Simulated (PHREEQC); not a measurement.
Consider water at 25 °C with 0.0078 mol Na2HPO4 and 0.00014 mol HBF4 per kg of water. Closed to the air; pH follows from the charge balance.

All values are PHREEQC results (ion-association model, phreeqc.dat), not measurements.

| quantity | before | after |
|---|---|---|
| pH | 8.12 | 9.99 |
| ionic strength (mol/kgw) | 0.0226 | 0.0269 |
| HPO4-2 (mol/kgw) | 0.00710 | 0.00757 |
| H2PO4- (mol/kgw) | 0.000574 | 7.88e-6 |
| H3BO3 (mol/kgw) | 0.000129 | 1.84e-5 |
| NaHPO4- (mol/kgw) | 0.000121 | 0.000148 |

**Question.** Name the change that produced these shifts.
(A) diluted 2-fold with water
(B) 0.0016 mol/kgw Na2CO3 added
(C) diluted 10-fold with water
(D) 0.015 mol/kgw CaSO4 added
(E) HBF4 from 0.00014 to 7e-05 mol/kgw

**Answer.** B, 0.0016 mol/kgw Na2CO3 added

This is a speciation only: nothing precipitates in the calculation. Real BF4- forms and hydrolyses slowly; the run takes it at equilibrium.
